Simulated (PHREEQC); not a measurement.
Part of a PHREEQC output (ion-association model, phreeqc.dat) (species under 1e-09 mol/kgw left out):

```
Initial solution 1.

-----------------------------Solution composition------------------------------

	Elements           Molality       Moles

	Cl                1.200e-01   1.200e-01
	Li                1.200e-01   1.200e-01
	Na                1.060e-01   1.060e-01
	S(6)              5.400e-02   5.400e-02

----------------------------Description of solution----------------------------

                                       pH  =   3.052      Charge balance
                                       pe  =   4.000
    Specific Conductance (µS/cm,   4°C)  = 10600
                        Density (g/cm³)  =   1.01026
                               Volume (L)  =   1.00242
                        Activity of water  =   0.993
                 Ionic strength (mol/kgw)  =   2.581e-01
                       Mass of water (kg)  =   1.000e+00
                 Total alkalinity (eq/kg)  =  -2.000e-03
                       Temperature (°C)  =   3.60
                  Electrical balance (eq)  =  -3.625e-14
 Percent error, 100*(Cat-|An|)/(Cat+|An|)  =  -0.00
                               Iterations  =   6
                                  Total H  = 1.110144e+02
                                  Total O  = 5.572222e+01

----------------------------Distribution of species----------------------------

                                               Log       Log       Log    mole V
   Species          Molality    Activity  Molality  Activity     Gamma  cm³/mol

   H+              1.119e-03   8.870e-04    -2.951    -3.052    -0.101      0.00
   H2O             5.551e+01   9.934e-01     1.744    -0.003     0.000     18.02
Cl            1.200e-01
   Cl-             1.200e-01   8.451e-02    -0.921    -1.073    -0.152     17.22
Li            1.200e-01
   Li+             1.141e-01   8.537e-02    -0.943    -1.069    -0.126     -0.30
   LiSO4-          5.932e-03   4.325e-03    -2.227    -2.364    -0.137     (0)
Na            1.060e-01
   Na+             1.009e-01   7.504e-02    -0.996    -1.125    -0.129     -2.36
   NaSO4-          5.116e-03   3.771e-03    -2.291    -2.424    -0.132     17.90
S(6)          5.400e-02
   SO4-2           4.207e-02   1.161e-02    -1.376    -1.935    -0.559     11.29
   LiSO4-          5.932e-03   4.325e-03    -2.227    -2.364    -0.137     (0)
   NaSO4-          5.116e-03   3.771e-03    -2.291    -2.424    -0.132     17.90
   HSO4-           8.813e-04   6.564e-04    -3.055    -3.183    -0.128     38.35

------------------------------Saturation indices-------------------------------

  Phase               SI** log IAP   log K(276 K,   1 atm)

  H2(g)           -14.13    -17.15   -3.03  H2
  H2O(g)           -2.10     -0.00    2.10  H2O
  Halite           -3.75     -2.20    1.55  NaCl
  O2(g)           -62.82    -65.52   -2.70  O2

**For a gas, SI = log10(fugacity). Fugacity = pressure * phi / 1 atm.
  For ideal gases, phi = 1.
```

Question: What share of the Na does its main species hold, and what mean charge does dissolved Na carry?

Answer: Na+ holds 95 % of the Na; over all its species the charge per Na is 0.90.

Precipitation was switched off in this run. Species that the database lacks are ignored. Away from 25 °C the constants follow the database's enthalpies or fits; those with neither stay at their 25 °C values. Rows of some solids may be left out of the saturation table. The pe isn't typed and stays at its default of 4, so the indices of metals, sulfur and redox gases mean little. Solids whose constants lack an enthalpy keep their 25 °C log K in the table.
